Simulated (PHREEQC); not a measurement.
Part of a PHREEQC output (ion-association model, wateq4f.dat) (species under 1e-09 mol/kgw left out):

```
Initial solution 1.

-----------------------------Solution composition------------------------------

	Elements           Molality       Moles

	Ag                2.300e-02   2.300e-02
	F                 2.300e-02   2.300e-02
	K                 1.600e-04   1.600e-04
	N(5)              1.600e-04   1.600e-04
	Na                2.600e-03   2.600e-03
	S(6)              1.300e-03   1.300e-03

----------------------------Description of solution----------------------------

                                       pH  =   7.510      Charge balance
                                       pe  =   4.000
                        Activity of water  =   0.999
                 Ionic strength (mol/kgw)  =   2.572e-02
                       Mass of water (kg)  =   1.000e+00
                 Total alkalinity (eq/kg)  =  -4.439e-17
                       Temperature (°C)  =  25.00
                  Electrical balance (eq)  =  -5.925e-15
 Percent error, 100*(Cat-|An|)/(Cat+|An|)  =  -0.00
                               Iterations  =   4
                                  Total H  = 1.110124e+02
                                  Total O  = 5.551190e+01

----------------------------Distribution of species----------------------------

                                               Log       Log       Log    mole V
   Species          Molality    Activity  Molality  Activity     Gamma  cm³/mol

   OH-             3.791e-07   3.234e-07    -6.421    -6.490    -0.069     (0)
   H+              3.515e-08   3.093e-08    -7.454    -7.510    -0.055      0.00
   H2O             5.551e+01   9.992e-01     1.744    -0.000     0.000     18.07
Ag            2.300e-02
   Ag+             2.194e-02   1.882e-02    -1.659    -1.725    -0.067     (0)
   AgF             8.105e-04   8.153e-04    -3.091    -3.089     0.003     (0)
   AgSO4-          2.459e-04   2.110e-04    -3.609    -3.676    -0.067     (0)
   AgNO3           1.295e-06   1.302e-06    -5.888    -5.885     0.003     (0)
   AgOH            6.045e-07   6.081e-07    -6.219    -6.216     0.003     (0)
F             2.300e-02
   F-              2.216e-02   1.891e-02    -1.654    -1.723    -0.069     (0)
   AgF             8.105e-04   8.153e-04    -3.091    -3.089     0.003     (0)
   NaF             2.389e-05   2.403e-05    -4.622    -4.619     0.003     (0)
   HF              8.719e-07   8.770e-07    -6.060    -6.057     0.003     (0)
   HF2-            7.459e-08   6.362e-08    -7.127    -7.196    -0.069     (0)
K             1.600e-04
   K+              1.594e-04   1.361e-04    -3.798    -3.866    -0.069     (0)
   KSO4-           6.364e-07   5.496e-07    -6.196    -6.260    -0.064     (0)
N(5)          1.600e-04
   NO3-            1.587e-04   1.349e-04    -3.799    -3.870    -0.071     (0)
   AgNO3           1.295e-06   1.302e-06    -5.888    -5.885     0.003     (0)
Na            2.600e-03
   Na+             2.569e-03   2.208e-03    -2.590    -2.656    -0.066     (0)
   NaF             2.389e-05   2.403e-05    -4.622    -4.619     0.003     (0)
   NaSO4-          7.368e-06   6.363e-06    -5.133    -5.196    -0.064     (0)
S(6)          1.300e-03
   SO4-2           1.046e-03   5.749e-04    -2.980    -3.240    -0.260     (0)
   AgSO4-          2.459e-04   2.110e-04    -3.609    -3.676    -0.067     (0)
   NaSO4-          7.368e-06   6.363e-06    -5.133    -5.196    -0.064     (0)
   KSO4-           6.364e-07   5.496e-07    -6.196    -6.260    -0.064     (0)
   HSO4-           2.013e-09   1.729e-09    -8.696    -8.762    -0.066     (0)

------------------------------Saturation indices-------------------------------

  Phase               SI** log IAP   log K(298 K,   1 atm)

  Ag2O             -1.01     11.57   12.58  Ag2O
  AgF:4H2O         -4.00     -3.45    0.55  AgF:4H2O
  AgMetal           7.78     -5.73  -13.51  Ag
  H2(g)           -23.02    -26.17   -3.15  H2
  H2O(g)           -1.51     -0.00    1.51  H2O
  Mirabilite       -7.44     -8.56   -1.11  Na2SO4:10H2O
  O2(g)           -37.15    -40.04   -2.89  O2
  Thenardite       -8.37     -8.55   -0.18  Na2SO4

**For a gas, SI = log10(fugacity). Fugacity = pressure * phi / 1 atm.
  For ideal gases, phi = 1.
```

Problem. What share of the S does its main species hold, and what mean charge does dissolved S carry?

Solution. SO4-2 holds 80 % of the S; over all its species the charge per S is -1.80.

Precipitation was switched off in this run. Rows of some solids may be left out of the saturation table. The pe isn't typed and stays at its default of 4, so the indices of metals, sulfur and redox gases mean little.
